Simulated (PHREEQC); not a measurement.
# Buffer: an equilibrium model

Dissolve 0.012 mol NaHSO4 and 0.00096 mol Na2B4O7 per kg of water at 25 °C. Closed to the air; pH follows from the charge balance.

All values are PHREEQC results (Pitzer model, pitzer.dat), not measurements.

**Question.** Give the saturation index SI = log(IAP/K) of Mirabilite (Na2SO4:10H2O), Thenardite (Na2SO4), Boric_acid,s (B(OH)3), before anything precipitates. Which could form?

**Answer.** Mirabilite -4.97; Thenardite -5.90; Boric_acid,s -2.39. All of them are undersaturated. (pH 2.23.)
